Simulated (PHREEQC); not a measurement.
PHREEQC input (ion-association model, phreeqc.dat):

```
SOLUTION 1
  temp 25
  units mmol/kgw
  pH 7 charge
  S(6) 16
  Cu(2) 16
  B 6.34
  F 22.8
  C(4) 14
END
```

Output (species under 1e-08 mol/kgw left out):

```
Initial solution 1.

-----------------------------Solution composition------------------------------

	Elements           Molality       Moles

	B                 6.340e-03   6.340e-03
	C(4)              1.400e-02   1.400e-02
	Cu(2)             1.600e-02   1.600e-02
	F                 2.280e-02   2.280e-02
	S(6)              1.600e-02   1.600e-02

----------------------------Description of solution----------------------------

                                       pH  =   2.470      Charge balance
                                       pe  =   4.000
    Specific Conductance (µS/cm,  25°C)  = 3408
                        Density (g/cm³)  =   1.00023
                               Volume (L)  =   1.00354
                        Activity of water  =   0.999
                 Ionic strength (mol/kgw)  =   4.661e-02
                       Mass of water (kg)  =   1.000e+00
                 Total alkalinity (eq/kg)  =  -2.280e-02
                       Total CO2 (mol/kg)  =   1.400e-02
                       Temperature (°C)  =  25.00
                  Electrical balance (eq)  =   3.530e-12
 Percent error, 100*(Cat-|An|)/(Cat+|An|)  =   0.00
                               Iterations  =  10
                                  Total H  = 1.110274e+02
                                  Total O  = 5.560382e+01

----------------------------Distribution of species----------------------------

                                               Log       Log       Log    mole V
   Species          Molality    Activity  Molality  Activity     Gamma  cm³/mol

   H+              3.951e-03   3.385e-03    -2.403    -2.470    -0.067      0.00
   H2O             5.551e+01   9.990e-01     1.744    -0.000     0.000     18.07
B             6.340e-03
   BF4-            4.149e-03   3.424e-03    -2.382    -2.466    -0.083     (0)
   H3BO3           1.625e-03   1.643e-03    -2.789    -2.784     0.005     39.23
   BF3OH-          4.128e-04   3.406e-04    -3.384    -3.468    -0.083     (0)
   BF2(OH)2-       1.526e-04   1.259e-04    -3.816    -3.900    -0.083     (0)
   BF(OH)3-        5.772e-07   4.763e-07    -6.239    -6.322    -0.083     (0)
C(4)          1.400e-02
   CO2             1.398e-02   1.414e-02    -1.854    -1.850     0.005     34.43
   CuHCO3+         6.118e-06   5.049e-06    -5.213    -5.297    -0.083     (0)
   (CO2)2          3.628e-06   3.667e-06    -5.440    -5.436     0.005     68.87
   HCO3-           2.229e-06   1.856e-06    -5.652    -5.732    -0.080     24.96
Cu(2)         1.600e-02
   Cu+2            1.106e-02   5.429e-03    -1.956    -2.265    -0.309    -26.13
   CuSO4           4.849e-03   4.901e-03    -2.314    -2.310     0.005     13.09
   CuF+            8.717e-05   7.194e-05    -4.060    -4.143    -0.083     (0)
   CuHCO3+         6.118e-06   5.049e-06    -5.213    -5.297    -0.083     (0)
   CuOH+           1.952e-08   1.602e-08    -7.709    -7.795    -0.086     (0)
F             2.280e-02
   BF4-            4.149e-03   3.424e-03    -2.382    -2.466    -0.083     (0)
   HF              3.657e-03   3.697e-03    -2.437    -2.432     0.005     12.50
   F-              8.922e-04   7.282e-04    -3.050    -3.138    -0.088     -1.14
   BF3OH-          4.128e-04   3.406e-04    -3.384    -3.468    -0.083     (0)
   BF2(OH)2-       1.526e-04   1.259e-04    -3.816    -3.900    -0.083     (0)
   CuF+            8.717e-05   7.194e-05    -4.060    -4.143    -0.083     (0)
   HF2-            1.252e-05   1.033e-05    -4.903    -4.986    -0.083     22.23
   BF(OH)3-        5.772e-07   4.763e-07    -6.239    -6.322    -0.083     (0)
S(6)          1.600e-02
   SO4-2           9.388e-03   4.422e-03    -2.027    -2.354    -0.327     15.21
   CuSO4           4.849e-03   4.901e-03    -2.314    -2.310     0.005     13.09
   HSO4-           1.763e-03   1.455e-03    -2.754    -2.837    -0.083     40.45

------------------------------Saturation indices-------------------------------

  Phase               SI** log IAP   log K(298 K,   1 atm)

  CO2(g)           -0.38     -1.85   -1.47  CO2
  H2(g)           -12.99    -16.09   -3.10  H2
  H2O(g)           -1.50     -0.00    1.50  H2O
  O2(g)           -57.31    -60.20   -2.89  O2

**For a gas, SI = log10(fugacity). Fugacity = pressure * phi / 1 atm.
  For ideal gases, phi = 1.
```

This is a speciation only: nothing precipitates in the calculation. Real BF4- forms and hydrolyses slowly; the run takes it at equilibrium. Rows of some solids may be left out of the saturation table. The pe isn't typed and stays at its default of 4, so the indices of metals, sulfur and redox gases mean little. The printed conductance leaves out ions that have no diffusion coefficient in the database.
